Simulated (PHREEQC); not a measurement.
Brine: an equilibrium model

Dissolve 1.4 mol/kgw MgCl2 and 0.19 mol/kgw Na2SO4 at 15 °C. Closed to the air; pH follows from the charge balance.

The numbers come from PHREEQC with the Pitzer model, pitzer.dat.

Give the saturation index SI = log(IAP/K) of Mirabilite (Na2SO4:10H2O), Halite (NaCl), before anything precipitates. Which could form?

Mirabilite -2.13; Halite -1.66. All of them are undersaturated.
